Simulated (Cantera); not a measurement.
What does this Cantera script print?

```python
import numpy as np
import cantera as ct

gas_names = """
    C CN CO CO2 C2 CCN CNC C2N2 C2O C3 C3O2 C4 C4N2 C5 N NCO NO NO2 NO3 N2 N2O O O2 O3
""".split()
cond_names = """
    C(gr)
""".split()


# ... load() reads the species with a 1 bar reference pressure and builds the phases ...
atoms = {
    'C': {'C': 1},
    'CO2': {'C': 1, 'O': 2},
    'N2': {'N': 2},
}
top_T = {'C(gr)': 4500}  # K; cautious upper limits of use, not melting points


# ... equilibrate(T, P, feed) seeds the gas with the atoms and calls Mixture.equilibrate('TP', solver="vcs", rtol=1e-11, max_steps=5000) ...
results = []
feed = {'C': 1, 'CO2': 1.2, 'N2': 8.6}  # mol
P = 600  # Pa
for T in [775, 825, 875, 925, 975, 1025, 1075, 1125, 1175, 1225, 1275, 1325, 1375]:
    mix = equilibrate(T, P, feed)
    results.append((T, P, feed, dict(zip(mix.species_names, mix.species_moles))))

top = {s: max(r[3][s] / sum(r[3][g] for g in gas_names) for r in results) for s in gas_names}
cols = sorted((s for s in top if top[s] > 0.001), key=lambda s: -top[s])[:8]
seen = [c for c in cond_names if any(r[3].get(c, 0) > 1e-12 for r in results)]
print("log10 of partial pressures in bar; condensed amounts in mol")
print(f"{'T/K':>10s}" + "".join(f"{s[:9]:>10s}" for s in cols + seen))
for T, P, feed, n in results:
    ng = sum(n[g] for g in gas_names)
    print(f"{T:10.4g}" + "".join(f"{np.log10(max(n[s] / ng * P / 1e5, 1e-99)):10.3f}" for s in cols)
          + "".join(f"{n.get(c, 0):10.4g}" for c in seen))
```

Output:

```
log10 of partial pressures in bar; condensed amounts in mol
       T/K        N2        CO       CO2     C(gr)
       775    -2.314    -3.024    -3.691    0.1615
       825    -2.321    -2.954    -3.954         0
       875    -2.321    -2.954    -3.954         0
       925    -2.321    -2.954    -3.954         0
       975    -2.321    -2.954    -3.954         0
      1025    -2.321    -2.954    -3.954         0
      1075    -2.321    -2.954    -3.954         0
      1125    -2.321    -2.954    -3.954         0
      1175    -2.321    -2.954    -3.954         0
      1225    -2.321    -2.954    -3.954         0
      1275    -2.321    -2.954    -3.954         0
      1325    -2.321    -2.954    -3.954         0
      1375    -2.321    -2.954    -3.954         0
```

Cantera equilibrium calculation (NASA polynomials, part measured and part estimated; ideal gas, pure solids and liquids).
